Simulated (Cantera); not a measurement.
Dilute partial oxidation

A perfectly stirred reactor is fed with C₂H₄ : O₂ : N₂ = 0.0077 : 0.0024 : 1 (molar parts), equivalence ratio 9.6, at 1.00 bar; it is held at 1523 K, and followed from long to short residence time.

Detailed kinetics in Cantera: GRI-Mech 3.0 (53 species, 325 reactions). GRI-Mech 3.0 was tuned for natural gas; its chemistry of ethylene as a main component is partial and can be far from experiment. GRI-Mech 3.0 stops at C3 and has no aromatics, soot or wall deposition, so with more carbon than oxygen in the feed, carbon stays in small species such as C2H2 where larger ones or solid carbon would form.

```csv
τ (s),x C₂H₄,x O₂,x CO₂,x O,x NO
0.40,0.000108,8.99e-5,0.000170,3.65e-9,6.52e-8
0.12,0.000200,0.000158,0.000151,1.13e-8,1.19e-7
0.034,0.000376,0.000271,0.000141,3.62e-8,2.29e-7
0.0098,0.000710,0.000447,0.000137,1.11e-7,3.97e-7
0.0029,0.00138,0.000719,0.000125,3.17e-7,5.64e-7
0.00083,0.00276,0.00115,9.21e-5,8.49e-7,5.90e-7
0.00024,0.00485,0.00172,4.02e-5,1.80e-6,3.35e-7
```
x: mole fraction; the columns are a selection and need not sum to one.
